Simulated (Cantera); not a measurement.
Charge: 1 mol (CH3)2SiCl2, 0.052 mol C3H8, 2.2 mol H2.

These are equilibrium values from Cantera (NASA tables, ideal gas, pure condensed phases), not measurements of a reactor. Candidate condensed phases: C, C6H6, C7H8, C8H18, Si, SiC; 109 gas species. The feed counts by its element totals alone. The tables' values for SiCl3 are old estimates. Rates play no part.

Question: What condenses at these points (T in °C, P in Pa): (1052, 240); (1252, 100000); (2252, 1300); (2052, 240); (1352, 240)?

Answer: 
```csv
T (°C),P in Pa,condensed phases,Si condensed (%)
1052,240,C + SiC,98.9
1252,100000,C + SiC,93.2
2252,1300,C,0.0
2052,240,C + SiC,2.4
1352,240,C + SiC,96.6
```
